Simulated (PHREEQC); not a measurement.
PHREEQC input (ion-association model, phreeqc.dat):

```
SOLUTION 1
  temp 20
  units mmol/kgw
  pH 7 charge
  Cl 12
  Sr 6
END
```

Output (species under 1e-10 mol/kgw left out):

```
Initial solution 1.

-----------------------------Solution composition------------------------------

	Elements           Molality       Moles

	Cl                1.200e-02   1.200e-02
	Sr                6.000e-03   6.000e-03

----------------------------Description of solution----------------------------

                                       pH  =   7.071      Charge balance
                                       pe  =   4.000
    Specific Conductance (µS/cm,  20°C)  = 1273
                        Density (g/cm³)  =   0.99904
                               Volume (L)  =   1.00191
                        Activity of water  =   1.000
                 Ionic strength (mol/kgw)  =   1.800e-02
                       Mass of water (kg)  =   1.000e+00
                 Total alkalinity (eq/kg)  =   1.192e-18
                       Temperature (°C)  =  20.00
                  Electrical balance (eq)  =  -1.274e-11
 Percent error, 100*(Cat-|An|)/(Cat+|An|)  =  -0.00
                               Iterations  =   3
                                  Total H  = 1.110124e+02
                                  Total O  = 5.550622e+01

----------------------------Distribution of species----------------------------

                                               Log       Log       Log    mole V
   Species          Molality    Activity  Molality  Activity     Gamma  cm³/mol

   H+              9.487e-08   8.482e-08    -7.023    -7.071    -0.049      0.00
   OH-             9.238e-08   8.068e-08    -7.034    -7.093    -0.059     -4.22
   H2O             5.551e+01   9.997e-01     1.744    -0.000     0.000     18.05
Cl            1.200e-02
   Cl-             1.200e-02   1.049e-02    -1.921    -1.979    -0.058     18.00
Sr            6.000e-03
   Sr+2            6.000e-03   3.630e-03    -2.222    -2.440    -0.218    -17.39
   SrOH+           2.494e-09   2.194e-09    -8.603    -8.659    -0.056     (0)

------------------------------Saturation indices-------------------------------

  Phase               SI** log IAP   log K(293 K,   1 atm)

  H2(g)           -22.18    -25.27   -3.09  H2
  H2O(g)           -1.63     -0.00    1.63  H2O
  O2(g)           -40.63    -43.48   -2.85  O2

**For a gas, SI = log10(fugacity). Fugacity = pressure * phi / 1 atm.
  For ideal gases, phi = 1.
```

This is a speciation only: nothing precipitates in the calculation. Rows of some solids may be left out of the saturation table. The pe isn't typed and stays at its default of 4, so the indices of metals, sulfur and redox gases mean little.
